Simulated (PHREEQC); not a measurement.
Synthetic water in mg/L, 25 °C, pH 2.68, pe 11.4: Na 76.8; K 11.6; Ca 196; Mg 125; Cl 89.1; S(6) as SO4 1610; N(5) as NO3 2.26; Mn(2) 0.468.

Valence states are taken as typed.

The numbers come from PHREEQC with the ion-association model, wateq4f.dat.

Question: Give the saturation index SI = log(IAP/K) of Epsomite (MgSO4:7H2O), Gypsum (CaSO4:2H2O), before anything precipitates. Which could form?

Answer: Epsomite -2.91; Gypsum -0.47. All of them are undersaturated. (pH 2.68.)

A positive SI says that a solid can form, not how fast.
